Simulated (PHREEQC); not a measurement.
PHREEQC input (ion-association model, phreeqc.dat):

```
SOLUTION 1
  temp 25
  units mol/kgw
  pH 7 charge
  S(6) 0.103
  Cu(2) 0.039
  Cl 0.032
END
```

Output:

```
Initial solution 1.

-----------------------------Solution composition------------------------------

	Elements           Molality       Moles

	Cl                3.200e-02   3.200e-02
	Cu(2)             3.900e-02   3.900e-02
	S(6)              1.030e-01   1.030e-01

----------------------------Description of solution----------------------------

                                       pH  =   1.131      Charge balance
                                       pe  =   4.000
    Specific Conductance (µS/cm,  25°C)  = 34318
                        Density (g/cm³)  =   1.00748
                               Volume (L)  =   1.00614
                        Activity of water  =   0.996
                 Ionic strength (mol/kgw)  =   1.963e-01
                       Mass of water (kg)  =   1.000e+00
                 Total alkalinity (eq/kg)  =  -1.600e-01
                       Temperature (°C)  =  25.00
                  Electrical balance (eq)  =   3.161e-10
 Percent error, 100*(Cat-|An|)/(Cat+|An|)  =   0.00
                               Iterations  =  10
                                  Total H  = 1.111724e+02
                                  Total O  = 5.591822e+01

----------------------------Distribution of species----------------------------

                                               Log       Log       Log    mole V
   Species          Molality    Activity  Molality  Activity     Gamma  cm³/mol

   H+              9.264e-02   7.396e-02    -1.033    -1.131    -0.098      0.00
   OH-             1.924e-13   1.363e-13   -12.716   -12.866    -0.150     -3.51
   H2O             5.551e+01   9.957e-01     1.744    -0.002     0.000     18.07
Cl            3.200e-02
   Cl-             3.126e-02   2.241e-02    -1.505    -1.650    -0.145     18.45
   CuCl+           7.283e-04   5.242e-04    -3.138    -3.281    -0.143      1.13
   CuCl2           6.029e-06   6.308e-06    -5.220    -5.200     0.020     31.02
   CuCl3-          6.970e-10   5.016e-10    -9.157    -9.300    -0.143     (0)
   CuCl4-2         1.879e-13   5.634e-14   -12.726   -13.249    -0.523     (0)
Cu(2)         3.900e-02
   Cu+2            2.640e-02   8.690e-03    -1.578    -2.061    -0.483    -25.76
   CuSO4           1.187e-02   1.242e-02    -1.926    -1.906     0.020     13.09
   CuCl+           7.283e-04   5.242e-04    -3.138    -3.281    -0.143      1.13
   CuCl2           6.029e-06   6.308e-06    -5.220    -5.200     0.020     31.02
   CuOH+           1.625e-09   1.170e-09    -8.789    -8.932    -0.143     (0)
   CuCl3-          6.970e-10   5.016e-10    -9.157    -9.300    -0.143     (0)
   Cu2(OH)2+2      1.921e-12   5.989e-13   -11.716   -12.223    -0.506     (0)
   CuCl4-2         1.879e-13   5.634e-14   -12.726   -13.249    -0.523     (0)
   Cu(OH)2         3.145e-14   3.291e-14   -13.502   -13.483     0.020     (0)
   Cu(OH)3-        3.572e-26   2.669e-26   -25.447   -25.574    -0.127     (0)
   Cu(OH)4-2       2.300e-37   7.170e-38   -36.638   -37.144    -0.506     (0)
H(0)          7.402e-14
   H2              3.701e-14   3.872e-14   -13.432   -13.412     0.020     28.61
O(0)          0.000e+00
   O2              0.000e+00   0.000e+00   -65.579   -65.560     0.020     30.40
S(6)          1.030e-01
   HSO4-           6.736e-02   5.033e-02    -1.172    -1.298    -0.127     40.65
   SO4-2           2.377e-02   6.999e-03    -1.624    -2.155    -0.531     16.07
   CuSO4           1.187e-02   1.242e-02    -1.926    -1.906     0.020     13.09

------------------------------Saturation indices-------------------------------

  Phase               SI** log IAP   log K(298 K,   1 atm)

  H2(g)           -10.31    -13.41   -3.10  H2
  H2O(g)           -1.50     -0.00    1.50  H2O
  O2(g)           -62.67    -65.56   -2.89  O2

**For a gas, SI = log10(fugacity). Fugacity = pressure * phi / 1 atm.
  For ideal gases, phi = 1.
```

Precipitation was switched off in this run. Complexes and solids missing from the database can't appear. Rows of some solids may be left out of the saturation table. The pe isn't typed and stays at its default of 4, so the indices of metals, sulfur and redox gases mean little.
